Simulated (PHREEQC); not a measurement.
Part of a PHREEQC output (ion-association model, wateq4f.dat) (species under 1e-09 mol/kgw left out):

```
Initial solution 1.

-----------------------------Solution composition------------------------------

	Elements           Molality       Moles

	Cl                5.930e-01   5.930e-01
	Cu(2)             2.900e-01   2.900e-01
	K                 1.300e-02   1.300e-02
	S(6)              6.500e-04   6.500e-04

----------------------------Description of solution----------------------------

                                       pH  =   3.011      Charge balance
                                       pe  =   4.000
                        Activity of water  =   0.986
                 Ionic strength (mol/kgw)  =   7.320e-01
                       Mass of water (kg)  =   1.000e+00
                 Total alkalinity (eq/kg)  =  -1.300e-03
                       Temperature (°C)  =  25.00
                  Electrical balance (eq)  =   1.132e-12
 Percent error, 100*(Cat-|An|)/(Cat+|An|)  =   0.00
                               Iterations  =   8
                                  Total H  = 1.110137e+02
                                  Total O  = 5.550882e+01

----------------------------Distribution of species----------------------------

                                               Log       Log       Log    mole V
   Species          Molality    Activity  Molality  Activity     Gamma  cm³/mol

   H+              1.295e-03   9.740e-04    -2.888    -3.011    -0.124      0.00
   H2O             5.551e+01   9.861e-01     1.744    -0.006     0.000     18.07
Cl            5.930e-01
   Cl-             5.143e-01   3.178e-01    -0.289    -0.498    -0.209     (0)
   CuCl+           6.670e-02   4.156e-02    -1.176    -1.381    -0.205     (0)
   CuCl2           5.994e-03   7.094e-03    -2.222    -2.149     0.073     (0)
   CuCl3-          1.284e-05   8.000e-06    -4.891    -5.097    -0.205     (0)
   CuCl4-2         6.776e-08   1.274e-08    -7.169    -7.895    -0.726     (0)
Cu(2)         2.900e-01
   Cu+2            2.169e-01   4.859e-02    -0.664    -1.313    -0.650     (0)
   CuCl+           6.670e-02   4.156e-02    -1.176    -1.381    -0.205     (0)
   CuCl2           5.994e-03   7.094e-03    -2.222    -2.149     0.073     (0)
   CuSO4           3.809e-04   4.509e-04    -3.419    -3.346     0.073     (0)
   CuCl3-          1.284e-05   8.000e-06    -4.891    -5.097    -0.205     (0)
   CuOH+           7.894e-07   4.919e-07    -6.103    -6.308    -0.205     (0)
   Cu2(OH)2+2      3.292e-07   1.059e-07    -6.483    -6.975    -0.493     (0)
   CuCl4-2         6.776e-08   1.274e-08    -7.169    -7.895    -0.726     (0)
K             1.300e-02
   K+              1.300e-02   8.032e-03    -1.886    -2.095    -0.209     (0)
   KSO4-           3.823e-06   2.565e-06    -5.418    -5.591    -0.173     (0)
S(6)          6.500e-04
   CuSO4           3.809e-04   4.509e-04    -3.419    -3.346     0.073     (0)
   SO4-2           2.585e-04   4.545e-05    -3.587    -4.342    -0.755     (0)
   HSO4-           6.707e-06   4.304e-06    -5.173    -5.366    -0.193     (0)
   KSO4-           3.823e-06   2.565e-06    -5.418    -5.591    -0.173     (0)

------------------------------Saturation indices-------------------------------

  Phase               SI** log IAP   log K(298 K,   1 atm)

  Antlerite        -4.55      3.74    8.29  Cu3(OH)4SO4
  Atacamite        -1.45      5.89    7.34  Cu2(OH)3Cl
  Brochantite      -6.90      8.44   15.34  Cu4(OH)6SO4
  Chalcanthite     -3.05     -5.69   -2.64  CuSO4:5H2O
  Cu(OH)2          -3.94      4.70    8.64  Cu(OH)2
  CuOCuSO4        -12.48     -0.95   11.53  CuO:CuSO4
  CuSO4            -8.67     -5.66    3.01  CuSO4
  H2(g)           -14.02    -17.17   -3.15  H2
  H2O(g)           -1.52     -0.01    1.51  H2O
  Langite          -8.36      8.43   16.79  Cu4(OH)6SO4:H2O
  Melanothallite   -6.04     -2.31    3.73  CuCl2
  O2(g)           -55.15    -58.05   -2.89  O2
  Tenorite         -2.92      4.70    7.62  CuO

**For a gas, SI = log10(fugacity). Fugacity = pressure * phi / 1 atm.
  For ideal gases, phi = 1.
```

Task: What share of the S does its main species hold, and what mean charge does dissolved S carry?

Result: CuSO4 holds 59 % of the S; over all its species the charge per S is -0.81.

No solid was allowed to form. Ionic strength above about 0.7 mol/kgw puts this run outside the model's range. Rows of some solids may be left out of the saturation table. The pe isn't typed and stays at its default of 4, so the indices of metals, sulfur and redox gases mean little.
